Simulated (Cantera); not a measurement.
Cantera with NASA thermochemical tables; ideal gases at 1 bar, condensed phases pure. Values are per mole of reaction as written; species without (g) are pure solids or liquids, kept so even where they would boil at 1 bar.

7 NO2(g) + 3 CrN = 3 CrO3(g) + 5 N2O(g)

```json
[
 {"T (K)": "750", "ΔH° (kJ)": "(withheld)", "ΔS° (J/K)": "(withheld)", "ΔG° (kJ)": "(withheld)", "log10 K": "(withheld)"},
 {"T (K)": "850", "ΔH° (kJ)": "(withheld)", "ΔS° (J/K)": "(withheld)", "ΔG° (kJ)": "(withheld)", "log10 K": "(withheld)"},
 {"T (K)": "950", "ΔH° (kJ)": "-371.0", "ΔS° (J/K)": "79.9", "ΔG° (kJ)": "-446.9", "log10 K": "24.57"},
 {"T (K)": "1050", "ΔH° (kJ)": "-372.8", "ΔS° (J/K)": "78.2", "ΔG° (kJ)": "-454.8", "log10 K": "22.63"},
 {"T (K)": "1150", "ΔH° (kJ)": "-374.6", "ΔS° (J/K)": "76.5", "ΔG° (kJ)": "-462.6", "log10 K": "21.01"},
 {"T (K)": "1250", "ΔH° (kJ)": "(withheld)", "ΔS° (J/K)": "(withheld)", "ΔG° (kJ)": "(withheld)", "log10 K": "(withheld)"},
 {"T (K)": "1350", "ΔH° (kJ)": "(withheld)", "ΔS° (J/K)": "(withheld)", "ΔG° (kJ)": "(withheld)", "log10 K": "(withheld)"},
 {"T (K)": "1450", "ΔH° (kJ)": "-381.0", "ΔS° (J/K)": "71.6", "ΔG° (kJ)": "-484.8", "log10 K": "17.46"}
]
```

**Question.** Fill in the missing entries.

**Answer.** 
- 750, ΔH° (kJ): -367.9
- 750, ΔS° (J/K): 83.6
- 750, ΔG° (kJ): -430.6
- 750, log10 K: 29.99
- 850, ΔH° (kJ): -369.5
- 850, ΔS° (J/K): 81.7
- 850, ΔG° (kJ): -438.9
- 850, log10 K: 26.97
- 1250, ΔH° (kJ): -376.6
- 1250, ΔS° (J/K): 74.8
- 1250, ΔG° (kJ): -470.1
- 1250, log10 K: 19.65
- 1350, ΔH° (kJ): -378.7
- 1350, ΔS° (J/K): 73.2
- 1350, ΔG° (kJ): -477.5
- 1350, log10 K: 18.48
